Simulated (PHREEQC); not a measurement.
PHREEQC input (ion-association model, wateq4f.dat):

```
SOLUTION 1
  temp 25
  units mol/kgw
  pH 7 charge
  As(3) 0.025
  Na 0.06497
  C(4) 0.00097
  Cl 0.039
END
```

Output (species under 1e-10 mol/kgw left out):

```
Initial solution 1.

-----------------------------Solution composition------------------------------

	Elements           Molality       Moles

	As(3)             2.500e-02   2.500e-02
	C(4)              9.700e-04   9.700e-04
	Cl                3.900e-02   3.900e-02
	Na                6.497e-02   6.497e-02

----------------------------Description of solution----------------------------

                                       pH  =  10.402      Charge balance
                                       pe  =   4.000
                        Activity of water  =   0.998
                 Ionic strength (mol/kgw)  =   6.520e-02
                       Mass of water (kg)  =   1.000e+00
                 Total alkalinity (eq/kg)  =   2.597e-02
                       Total CO2 (mol/kg)  =   9.700e-04
                       Temperature (°C)  =  25.00
                  Electrical balance (eq)  =   2.174e-15
 Percent error, 100*(Cat-|An|)/(Cat+|An|)  =   0.00
                               Iterations  =   8
                                  Total H  = 1.110640e+02
                                  Total O  = 5.558444e+01

----------------------------Distribution of species----------------------------

                                               Log       Log       Log    mole V
   Species          Molality    Activity  Molality  Activity     Gamma  cm³/mol

   OH-             3.179e-04   2.521e-04    -3.498    -3.598    -0.101     (0)
   H2O             5.551e+01   9.978e-01     1.744    -0.001     0.000     18.07
As(3)         2.500e-02
   H2AsO3-         2.393e-02   1.929e-02    -1.621    -1.715    -0.094     (0)
   H3AsO3          1.063e-03   1.079e-03    -2.973    -2.967     0.007     (0)
   HAsO3-2         2.304e-06   9.713e-07    -5.638    -6.013    -0.375     (0)
C(4)          9.700e-04
   CO3-2           4.875e-04   2.135e-04    -3.312    -3.671    -0.359     (0)
   NaCO3-          2.555e-04   2.079e-04    -3.593    -3.682    -0.090     (0)
   HCO3-           2.217e-04   1.804e-04    -3.654    -3.744    -0.090     (0)
   NaHCO3          5.224e-06   5.303e-06    -5.282    -5.275     0.007     (0)
   CO2             1.586e-08   1.610e-08    -7.800    -7.793     0.007     (0)
Cl            3.900e-02
   Cl-             3.900e-02   3.100e-02    -1.409    -1.509    -0.100     (0)
Na            6.497e-02
   Na+             6.471e-02   5.228e-02    -1.189    -1.282    -0.093     (0)
   NaCO3-          2.555e-04   2.079e-04    -3.593    -3.682    -0.090     (0)
   NaHCO3          5.224e-06   5.303e-06    -5.282    -5.275     0.007     (0)

------------------------------Saturation indices-------------------------------

  Phase               SI** log IAP   log K(298 K,   1 atm)

  Arsenolite       -4.55     -5.93   -1.38  As2O3
  As_native       -33.64    -46.17  -12.53  As
  Claudetite       -4.59     -5.93   -1.34  As2O3
  CO2(g)           -6.33     -7.79   -1.47  CO2
  H2(g)           -28.80    -31.95   -3.15  H2
  H2O(g)           -1.51     -0.00    1.51  H2O
  Halite           -4.37     -2.79    1.58  NaCl
  Nahcolite        -4.48     -5.03   -0.55  NaHCO3
  Natron           -4.93     -6.24   -1.31  Na2CO3:10H2O
  O2(g)           -25.58    -28.47   -2.89  O2
  Thermonatrite    -6.36     -6.23    0.12  Na2CO3:H2O
  Trona           -10.47    -11.26   -0.80  NaHCO3:Na2CO3:2H2O

**For a gas, SI = log10(fugacity). Fugacity = pressure * phi / 1 atm.
  For ideal gases, phi = 1.
```

This is a speciation only: nothing precipitates in the calculation. Complexes and solids missing from the database can't appear. Rows of some solids may be left out of the saturation table. The pe isn't typed and stays at its default of 4, so the indices of metals, sulfur and redox gases mean little.
